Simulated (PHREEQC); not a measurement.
Part of a PHREEQC output (ion-association model, wateq4f.dat) (species under 1e-09 mol/kgw left out):

```
Initial solution 1.

-----------------------------Solution composition------------------------------

	Elements           Molality       Moles

	Cl                6.000e-03   6.000e-03
	Cu(2)             7.100e-02   7.100e-02
	K                 7.300e-04   7.300e-04
	N(5)              7.300e-04   7.300e-04
	Na                6.000e-03   6.000e-03
	S(6)              7.100e-02   7.100e-02

----------------------------Description of solution----------------------------

                                       pH  =   4.574      Charge balance
                                       pe  =   4.000
                        Activity of water  =   0.998
                 Ionic strength (mol/kgw)  =   1.607e-01
                       Mass of water (kg)  =   1.000e+00
                 Total alkalinity (eq/kg)  =   3.645e-14
                       Temperature (°C)  =  25.00
                  Electrical balance (eq)  =   1.042e-11
 Percent error, 100*(Cat-|An|)/(Cat+|An|)  =   0.00
                               Iterations  =  11
                                  Total H  = 1.110126e+02
                                  Total O  = 5.579248e+01

----------------------------Distribution of species----------------------------

                                               Log       Log       Log    mole V
   Species          Molality    Activity  Molality  Activity     Gamma  cm³/mol

   H+              3.309e-05   2.668e-05    -4.480    -4.574    -0.094      0.00
   H2O             5.551e+01   9.979e-01     1.744    -0.001     0.000     18.07
Cl            6.000e-03
   Cl-             5.791e-03   4.219e-03    -2.237    -2.375    -0.138     (0)
   CuCl+           2.081e-04   1.529e-04    -3.682    -3.816    -0.134     (0)
   CuCl2           3.338e-07   3.464e-07    -6.477    -6.460     0.016     (0)
Cu(2)         7.100e-02
   Cu+2            3.854e-02   1.346e-02    -1.414    -1.871    -0.457     (0)
   CuSO4           3.218e-02   3.339e-02    -1.492    -1.476     0.016     (0)
   CuCl+           2.081e-04   1.529e-04    -3.682    -3.816    -0.134     (0)
   Cu2(OH)2+2      3.392e-05   1.109e-05    -4.470    -4.955    -0.485     (0)
   CuOH+           6.853e-06   5.035e-06    -5.164    -5.298    -0.134     (0)
   Cu(OH)2         3.792e-07   3.935e-07    -6.421    -6.405     0.016     (0)
   CuCl2           3.338e-07   3.464e-07    -6.477    -6.460     0.016     (0)
K             7.300e-04
   K+              6.747e-04   4.916e-04    -3.171    -3.308    -0.138     (0)
   KSO4-           5.526e-05   4.197e-05    -4.258    -4.377    -0.119     (0)
N(5)          7.300e-04
   NO3-            7.300e-04   5.209e-04    -3.137    -3.283    -0.147     (0)
Na            6.000e-03
   Na+             5.657e-03   4.273e-03    -2.247    -2.369    -0.122     (0)
   NaSO4-          3.426e-04   2.602e-04    -3.465    -3.585    -0.119     (0)
S(6)          7.100e-02
   SO4-2           3.838e-02   1.215e-02    -1.416    -1.915    -0.500     (0)
   CuSO4           3.218e-02   3.339e-02    -1.492    -1.476     0.016     (0)
   NaSO4-          3.426e-04   2.602e-04    -3.465    -3.585    -0.119     (0)
   KSO4-           5.526e-05   4.197e-05    -4.258    -4.377    -0.119     (0)
   HSO4-           4.235e-05   3.152e-05    -4.373    -4.501    -0.128     (0)

------------------------------Saturation indices-------------------------------

  Phase               SI** log IAP   log K(298 K,   1 atm)

  Antlerite         2.47     10.76    8.29  Cu3(OH)4SO4
  Atacamite         0.26      7.60    7.34  Cu2(OH)3Cl
  Brochantite       2.70     18.04   15.34  Cu4(OH)6SO4
  Chalcanthite     -1.15     -3.79   -2.64  CuSO4:5H2O
  Cu(OH)2          -1.37      7.27    8.64  Cu(OH)2
  Cu2(OH)3NO3      -2.55      6.69    9.24  Cu2(OH)3NO3
  CuOCuSO4         -8.04      3.49   11.53  CuO:CuSO4
  CuSO4            -6.80     -3.79    3.01  CuSO4
  H2(g)           -17.15    -20.30   -3.15  H2
  H2O(g)           -1.51     -0.00    1.51  H2O
  Halite           -6.33     -4.74    1.58  NaCl
  Langite           1.25     18.04   16.79  Cu4(OH)6SO4:H2O
  Melanothallite  -10.35     -6.62    3.73  CuCl2
  Mirabilite       -5.55     -6.66   -1.11  Na2SO4:10H2O
  O2(g)           -48.89    -51.79   -2.89  O2
  Tenorite         -0.34      7.28    7.62  CuO
  Thenardite       -6.47     -6.65   -0.18  Na2SO4

**For a gas, SI = log10(fugacity). Fugacity = pressure * phi / 1 atm.
  For ideal gases, phi = 1.
```

Q: What share of the Na does its main species hold, and what mean charge does dissolved Na carry?

A: Na+ holds 94 % of the Na; over all its species the charge per Na is 0.89.

No solid was allowed to form. Saturation is exceeded, for instance for Antlerite, Brochantite; the values hold only as long as no solid forms. Rows of some solids may be left out of the saturation table. The pe isn't typed and stays at its default of 4, so the indices of metals, sulfur and redox gases mean little.
